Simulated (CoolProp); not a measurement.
A single-stage vapour-compression cycle with the fluid: evaporating at 316.15 K (dew point), condensing at 336.15 K (bubble point), superheat 0 K, subcooling 0 K, compressor efficiency 0.6, no pressure losses. The same conditions are run with several fluids, on thermodynamics alone (safety and materials aside).

The numbers come from the reference Helmholtz-energy equation of state of each fluid (n-heptane: Span 2003; isopentane: Lemmon 2006; diethyl ether: Thol 2014; R152A: Outcalt 1996; isobutane: Bücker 2006; R227EA: Lemmon 2016) in CoolProp.

```tsv
fluid	cooling COP	pressure ratio	discharge temperature (K)	refrigerating effect (kJ/kg)	volumetric capacity (kJ/m³)
n-heptane	8.78	2.23	…	307	167
isopentane	8.61	1.78	337.0	282	1380
diethyl ether	8.68	1.86	338.7	302	1230
R152A	8.21	1.64	347.6	216	6640
isobutane	8.24	1.62	338.7	255	3760
R227EA	7.49	1.66	336.1	…	…
```

What belongs in the gaps?


- n-heptane, discharge temperature (K): 336.5
- R227EA, refrigerating effect (kJ/kg): 74.7
- R227EA, volumetric capacity (kJ/m³): 4590

The compression ends wet for: R227EA.
